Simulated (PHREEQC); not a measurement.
## Polishing slurry liquid: speciation

Dissolve 0.23 mol/kgw H2SO4, 0.17 mol/kgw Fe(NO3)3 and 0.096 mol/kgw KH2PO4 at 56 °C. Closed to the air; pH follows from the charge balance.

The numbers come from PHREEQC with the ion-association model, wateq4f.dat.

Q: Give the saturation index SI = log(IAP/K) of Goethite (FeOOH), Hematite (Fe2O3), Jarosite-K (KFe3(SO4)2(OH)6), Strengite (FePO4:2H2O), before anything precipitates. Which could form?

A: Goethite +0.73; Hematite +3.60; Jarosite-K -1.14; Strengite +1.44. Supersaturated: Goethite, Hematite, Strengite. (pH 0.69.)

Caution: at this ionic strength the ion-association model is outside its range; a Pitzer model would be the better tool where its parameters exist. H3PO4, which wateq4f.dat lacks, is added to it with the constant of phreeqc.dat. Constants without temperature data keep their 25 °C values here.

A positive SI says that a solid can form, not how fast.
